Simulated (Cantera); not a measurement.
A freely propagating, adiabatic, planar premixed flame of C2H4 : O2 : N2 = 1 : 2.31 : 8.68 (molar parts), unburnt at 700 K and 100.0 Torr; mixture-averaged transport, grid criteria slope 0.08 and curve 0.16, no radiation.

Model: GRI-Mech 3.0 (53 species, 325 reactions), integrated in Cantera. GRI-Mech 3.0 was tuned for natural gas; its chemistry of ethylene as a main component is partial and can be far from experiment. Burning velocities carry a grid error of a few per cent, more on coarse grids.

### Question
What does this change do: inlet temperature 700 to 400 K?

### Answer
```json
[
 {"quantity": "laminar burning velocity", "before": "415 cm/s", "after": "162 cm/s"},
 {"quantity": "thermal thickness", "before": "1.59 mm", "after": "1.60 mm"},
 {"quantity": "peak x(H)", "before": "0.0243", "after": "0.0215"},
 {"quantity": "peak x(C2H)", "before": "3.31e-5", "after": "1.72e-5"},
 {"quantity": "peak x(CH4)", "before": "0.000897", "after": "0.00122"}
]
```

### Question
What does this change do: C2H4 1 to 0.79 parts?

### Answer
| quantity | before | after |
|---|---|---|
| laminar burning velocity | 415 cm/s | 411 cm/s |
| thermal thickness | 1.59 mm | 1.62 mm |
| peak x(H) | 0.0243 | 0.0226 |
| peak x(C2H) | 3.31e-5 | 1.28e-5 |
| peak x(CH4) | 0.000897 | 0.000640 |
